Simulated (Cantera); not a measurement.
Reactions in the system H-N-O-Zr

Standard-state values (1 bar) from the NASA 1993 polynomials, evaluated with Cantera. Values are per mole of reaction as written; species without (g) are pure solids or liquids, kept so even where they would boil at 1 bar.

7 Zr + 4 NO₂(g) + 6 H₂O(g) → 7 ZrO₂ + 4 NH₃(g)

```csv
T (K),ΔH° (kJ),ΔS° (J/K),ΔG° (kJ),log10 K,condensed phases
723,-6524.8,-1190.1,-5664.4,409.23,"Zr(α), ZrO₂(monoclinic)"
798,-6518.7,-1182.1,-5575.4,364.94,"Zr(α), ZrO₂(monoclinic)"
873,-6512.6,-1174.8,-5487.0,328.30,"Zr(α), ZrO₂(monoclinic)"
948,-6506.6,-1168.2,-5399.2,297.49,"Zr(α), ZrO₂(monoclinic)"
1023,-6500.7,-1162.2,-5311.8,271.22,"Zr(α), ZrO₂(monoclinic)"
1098,-6495.0,-1156.8,-5224.8,248.55,"Zr(α), ZrO₂(monoclinic)"
1173,-6516.4,-1175.7,-5137.3,228.76,"Zr(β), ZrO₂(monoclinic)"
```
